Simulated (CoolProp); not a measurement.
A single-stage vapour-compression cycle with the fluid: evaporating at 318.15 K (dew point), condensing at 385.15 K (bubble point), superheat 10 K, subcooling 0 K, compressor efficiency 0.7, no pressure losses. The same conditions are run with several fluids, on thermodynamics alone (safety and materials aside).

The numbers come from the reference Helmholtz-energy equation of state of each fluid (1,2-dichloroethane: Thol 2015; neopentane: Lemmon 2006; 1-butene: Lemmon 2005; R245ca: Zhou 2016; acetone: Lemmon 2006; R11: Jacobsen 1992) in CoolProp.

### Question
Rank 1,2-dichloroethane, neopentane, 1-butene, R245ca, acetone, R11 by cooling COP, highest first.

### Answer
1,2-dichloroethane (2.78), acetone (2.68), R11 (2.50), R245ca (2.13), 1-butene (1.98), neopentane (1.77)

```tsv
fluid	pressure ratio	discharge temperature (K)	refrigerating effect (kJ/kg)	volumetric capacity (kJ/m³)
1,2-dichloroethane	9.01	435.8	262	244
neopentane	4.53	385.1	124	1120
1-butene	4.27	399.7	173	2100
R245ca	5.93	390.0	102	1090
acetone	7.34	427.9	373	563
R11	5.19	414.5	116	1250
```

The compression ends wet for: neopentane.
